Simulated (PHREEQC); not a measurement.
PHREEQC input (ion-association model, phreeqc.dat):

```
SOLUTION 1
  temp 80
  units mol/kgw
  pH 7 charge
  F 0.252
  Na 0.18
  Cl 0.0008
  K 0.0008
END
```

Output:

```
Initial solution 1.

-----------------------------Solution composition------------------------------

	Elements           Molality       Moles

	Cl                8.000e-04   8.000e-04
	F                 2.520e-01   2.520e-01
	K                 8.000e-04   8.000e-04
	Na                1.800e-01   1.800e-01

----------------------------Description of solution----------------------------

                                       pH  =   3.986      Charge balance
                                       pe  =   4.000
    Specific Conductance (µS/cm,  80°C)  = 32880
                        Density (g/cm³)  =   0.97952
                               Volume (L)  =   1.03016
                        Activity of water  =   0.993
                 Ionic strength (mol/kgw)  =   1.739e-01
                       Mass of water (kg)  =   1.000e+00
                 Total alkalinity (eq/kg)  =  -7.200e-02
                       Temperature (°C)  =  80.00
                  Electrical balance (eq)  =  -4.960e-10
 Percent error, 100*(Cat-|An|)/(Cat+|An|)  =  -0.00
                               Iterations  =   8
                                  Total H  = 1.110844e+02
                                  Total O  = 5.550622e+01

----------------------------Distribution of species----------------------------

                                               Log       Log       Log    mole V
   Species          Molality    Activity  Molality  Activity     Gamma  cm³/mol

   H+              1.314e-04   1.032e-04    -3.881    -3.986    -0.105      0.00
   OH-             3.582e-09   2.481e-09    -8.446    -8.605    -0.159     -3.85
   H2O             5.551e+01   9.932e-01     1.744    -0.003     0.000     18.54
Cl            8.000e-04
   Cl-             8.000e-04   5.604e-04    -3.097    -3.251    -0.155     17.94
F             2.520e-01
   F-              1.456e-01   1.009e-01    -0.837    -0.996    -0.159     -2.06
   HF              4.440e-02   4.621e-02    -1.353    -1.335     0.017     13.90
   HF2-            2.747e-02   1.998e-02    -1.561    -1.699    -0.138     22.88
   NaF             7.037e-03   7.325e-03    -2.153    -2.135     0.017      8.44
H(0)          9.121e-20
   H2              4.561e-20   4.747e-20   -19.341   -19.324     0.017     28.57
K             8.000e-04
   K+              8.000e-04   5.575e-04    -3.097    -3.254    -0.157     10.36
Na            1.800e-01
   Na+             1.730e-01   1.262e-01    -0.762    -0.899    -0.137      0.56
   NaF             7.037e-03   7.325e-03    -2.153    -2.135     0.017      8.44
   NaOH            3.008e-20   3.131e-20   -19.522   -19.504     0.017     (0)
O(0)          3.391e-39
   O2              1.696e-39   1.765e-39   -38.771   -38.753     0.017     33.17

------------------------------Saturation indices-------------------------------

  Phase               SI** log IAP   log K(353 K,   1 atm)

  H2(g)           -16.20    -19.32   -3.13  H2
  H2O(g)           -0.34     -0.00    0.33  H2O
  Halite           -5.76     -4.15    1.61  NaCl
  O2(g)           -35.65    -38.75   -3.11  O2
  Sylvite          -7.64     -6.51    1.13  KCl

**For a gas, SI = log10(fugacity). Fugacity = pressure * phi / 1 atm.
  For ideal gases, phi = 1.
```

This is a speciation only: nothing precipitates in the calculation. Constants without temperature data keep their 25 °C values here. Rows of some solids may be left out of the saturation table. The pe isn't typed and stays at its default of 4, so the indices of metals, sulfur and redox gases mean little. The printed conductance leaves out ions that have no diffusion coefficient in the database. Solids whose constants lack an enthalpy keep their 25 °C log K in the table.
